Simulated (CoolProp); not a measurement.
A single-stage vapour-compression cycle with the fluid: evaporating at 265.15 K (dew point), condensing at 289.15 K (bubble point), superheat 0 K, subcooling 0 K, compressor efficiency 0.85, no pressure losses. The same conditions are run with several fluids, on thermodynamics alone (safety and materials aside).

Model: reference Helmholtz-energy equation of state of each fluid (R113: Marx 1992; R507A: Lemmon 2003; R11: Jacobsen 1992; dimethyl ether: Wu 2011; CF3OCH3 (HFE-143m): Akasaka 2012; n-perfluoropentane: Gao 2022), in CoolProp. Blends and air are pseudo-pure fits.

```tsv
fluid	cooling COP	pressure ratio	discharge temperature (K)	refrigerating effect (kJ/kg)	volumetric capacity (kJ/m³)
R113	8.69	3.09	291.5	140	120
R507A	8.02	2.09	294.2	135	3360
R11	8.80	2.71	301.2	172	306
dimethyl ether	8.61	2.26	301.8	389	1720
CF3OCH3 (HFE-143m)	8.40	2.29	293.5	170	1600
n-perfluoropentane	8.05	2.98	289.2	76.7	207
```

The compression ends wet for: n-perfluoropentane.
